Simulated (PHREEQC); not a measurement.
Part of a PHREEQC output (ion-association model, phreeqc.dat) (species under 1e-09 mol/kgw left out):

```
Initial solution 1.

-----------------------------Solution composition------------------------------

	Elements           Molality       Moles

	Cl                9.140e-03   9.140e-03
	Cu(2)             4.500e-03   4.500e-03
	K                 1.400e-04   1.400e-04
	S(6)              3.800e-04   3.800e-04

----------------------------Description of solution----------------------------

                                       pH  =   3.170      Charge balance
                                       pe  =   4.000
    Specific Conductance (µS/cm,  20°C)  = 1185
                        Density (g/cm³)  =   0.99880
                               Volume (L)  =   1.00186
                        Activity of water  =   1.000
                 Ionic strength (mol/kgw)  =   1.428e-02
                       Mass of water (kg)  =   1.000e+00
                 Total alkalinity (eq/kg)  =  -7.600e-04
                       Temperature (°C)  =  20.00
                  Electrical balance (eq)  =   3.726e-12
 Percent error, 100*(Cat-|An|)/(Cat+|An|)  =   0.00
                               Iterations  =   8
                                  Total H  = 1.110132e+02
                                  Total O  = 5.550774e+01

----------------------------Distribution of species----------------------------

                                               Log       Log       Log    mole V
   Species          Molality    Activity  Molality  Activity     Gamma  cm³/mol

   H+              7.486e-04   6.754e-04    -3.126    -3.170    -0.045      0.00
   H2O             5.551e+01   9.997e-01     1.744    -0.000     0.000     18.05
Cl            9.140e-03
   Cl-             9.087e-03   8.049e-03    -2.042    -2.094    -0.053     17.99
   CuCl+           5.283e-05   4.685e-05    -4.277    -4.329    -0.052      2.10
   CuCl2           1.910e-07   1.917e-07    -6.719    -6.717     0.001     24.79
Cu(2)         4.500e-03
   Cu+2            4.353e-03   2.774e-03    -2.361    -2.557    -0.196    -26.32
   CuSO4           9.383e-05   9.414e-05    -4.028    -4.026     0.001     12.42
   CuCl+           5.283e-05   4.685e-05    -4.277    -4.329    -0.052      2.10
   CuCl2           1.910e-07   1.917e-07    -6.719    -6.717     0.001     24.79
   CuOH+           4.631e-08   4.106e-08    -7.334    -7.387    -0.052     (0)
K             1.400e-04
   K+              1.398e-04   1.238e-04    -3.854    -3.907    -0.053      8.91
   KSO4-           1.537e-07   1.370e-07    -6.813    -6.863    -0.050     34.04
S(6)          3.800e-04
   SO4-2           2.746e-04   1.722e-04    -3.561    -3.764    -0.203     14.11
   CuSO4           9.383e-05   9.414e-05    -4.028    -4.026     0.001     12.42
   HSO4-           1.145e-05   1.016e-05    -4.941    -4.993    -0.052     39.99
   KSO4-           1.537e-07   1.370e-07    -6.813    -6.863    -0.050     34.04

------------------------------Saturation indices-------------------------------

  Phase               SI** log IAP   log K(293 K,   1 atm)

  H2(g)           -14.38    -17.47   -3.09  H2
  H2O(g)           -1.63     -0.00    1.63  H2O
  O2(g)           -56.23    -59.08   -2.85  O2
  Sylvite          -6.88     -6.00    0.87  KCl

**For a gas, SI = log10(fugacity). Fugacity = pressure * phi / 1 atm.
  For ideal gases, phi = 1.
```

Question: What share of the Cu does its main species hold, and what mean charge does dissolved Cu carry?

Answer: Cu+2 holds 97 % of the Cu; over all its species the charge per Cu is 1.95.

No solid was allowed to form. Rows of some solids may be left out of the saturation table. The pe isn't typed and stays at its default of 4, so the indices of metals, sulfur and redox gases mean little.
